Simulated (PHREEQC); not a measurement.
PHREEQC input (ion-association model, phreeqc.dat):

```
SOLUTION 1
  temp 25
  units mol/kgw
  pH 7 charge
  S(6) 0.12
  Fe(2) 0.12
END
```

Output (species under 1e-08 mol/kgw left out):

```
Initial solution 1.

-----------------------------Solution composition------------------------------

	Elements           Molality       Moles

	Fe(2)             1.200e-01   1.200e-01
	S(6)              1.200e-01   1.200e-01

----------------------------Description of solution----------------------------

                                       pH  =   5.839      Charge balance
                                       pe  =   4.000
    Specific Conductance (µS/cm,  25°C)  = 10210
                        Density (g/cm³)  =   1.01446
                               Volume (L)  =   1.00371
                        Activity of water  =   0.997
                 Ionic strength (mol/kgw)  =   2.565e-01
                       Mass of water (kg)  =   1.000e+00
                 Total alkalinity (eq/kg)  =  -5.488e-15
                       Temperature (°C)  =  25.00
                  Electrical balance (eq)  =   4.914e-11
 Percent error, 100*(Cat-|An|)/(Cat+|An|)  =   0.00
                               Iterations  =   8
                                  Total H  = 1.110124e+02
                                  Total O  = 5.598622e+01

----------------------------Distribution of species----------------------------

                                               Log       Log       Log    mole V
   Species          Molality    Activity  Molality  Activity     Gamma  cm³/mol

   H+              1.840e-06   1.450e-06    -5.735    -5.839    -0.103      0.00
   OH-             1.013e-08   6.957e-09    -7.994    -8.158    -0.163     -3.38
   H2O             5.551e+01   9.969e-01     1.744    -0.001     0.000     18.07
Fe(2)         1.200e-01
   Fe+2            6.413e-02   1.950e-02    -1.193    -1.710    -0.517    -21.16
   FeSO4           5.586e-02   5.926e-02    -1.253    -1.227     0.026     18.97
   FeOH+           5.864e-06   4.238e-06    -5.232    -5.373    -0.141     (0)
   FeHSO4+         7.660e-07   5.649e-07    -6.116    -6.248    -0.132     (0)
S(6)          1.200e-01
   SO4-2           6.414e-02   1.709e-02    -1.193    -1.767    -0.574     16.30
   FeSO4           5.586e-02   5.926e-02    -1.253    -1.227     0.026     18.97
   HSO4-           3.268e-06   2.410e-06    -5.486    -5.618    -0.132     40.70
   FeHSO4+         7.660e-07   5.649e-07    -6.116    -6.248    -0.132     (0)

------------------------------Saturation indices-------------------------------

  Phase               SI** log IAP   log K(298 K,   1 atm)

  H2(g)           -19.73    -22.83   -3.10  H2
  H2O(g)           -1.50     -0.00    1.50  H2O
  Melanterite      -1.28     -3.49   -2.21  FeSO4:7H2O
  O2(g)           -43.84    -46.73   -2.89  O2

**For a gas, SI = log10(fugacity). Fugacity = pressure * phi / 1 atm.
  For ideal gases, phi = 1.
```

Precipitation was switched off in this run. Rows of some solids may be left out of the saturation table. The pe isn't typed and stays at its default of 4, so the indices of metals, sulfur and redox gases mean little.
